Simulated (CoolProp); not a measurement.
A single-stage vapour-compression cycle with the fluid: evaporating at 293.15 K (dew point), condensing at 340.15 K (bubble point), superheat 5 K, subcooling 8 K, compressor efficiency 0.85, no pressure losses. The same conditions are run with several fluids, on thermodynamics alone (safety and materials aside).

The numbers come from the reference Helmholtz-energy equation of state of each fluid (R115: Lemmon 2016; R407C: Lemmon 2003; trans-2-butene: Lemmon 2005; hydrogen sulfide: Lemmon 2006; R1234ze(Z): Akasaka 2019; R1234ze(E): Thol 2016) in CoolProp. Blends and air are pseudo-pure fits.

| fluid | cooling COP | pressure ratio | discharge temperature (K) | refrigerating effect (kJ/kg) | volumetric capacity (kJ/m³) |
|---|---|---|---|---|---|
| R115 | 3.50 | 3.02 | 343.8 | 55.8 | 3320 |
| R407C | 3.52 | ___ | ___ | ___ | 4770 |
| trans-2-butene | 4.59 | 3.70 | 347.5 | ___ | 1450 |
| hydrogen sulfide | 4.07 | 2.80 | 398.6 | ___ | 9880 |
| R1234ze(Z) | 4.59 | 4.18 | 349.1 | 162 | 1180 |
| R1234ze(E) | 4.22 | 3.52 | 346.0 | 119 | ___ |

Task: Fill in the missing entries.

Result: 
- R407C, pressure ratio: 3.65
- R407C, discharge temperature (K): 365.9
- R407C, refrigerating effect (kJ/kg): 131
- trans-2-butene, refrigerating effect (kJ/kg): 301
- hydrogen sulfide, refrigerating effect (kJ/kg): 341
- R1234ze(E), volumetric capacity (kJ/m³): 2630
